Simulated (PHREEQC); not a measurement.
**Metal-bearing waste water: speciation**

Make-up at 25 °C: 0.0019 mol Al2(SO4)3, 0.053 mol ZnCl2, 0.022 mol H2SO4 and 0.52 mol Na2SO4 per kg of water. Closed to the air; pH follows from the charge balance.

Equilibrium calculation in PHREEQC: ion-association model, wateq4f.dat.

### Question
Give the saturation index SI = log(IAP/K) of Goslarite (ZnSO4:7H2O), Halite (NaCl), Mirabilite (Na2SO4:10H2O), before anything precipitates. Which could form?

### Answer
Goslarite -2.07; Halite -3.00; Mirabilite -0.83. All of them are undersaturated. (pH 2.23.)

Caution: at this ionic strength the ion-association model is outside its range; a Pitzer model would be the better tool where its parameters exist.

A positive SI says that a solid can form, not how fast.
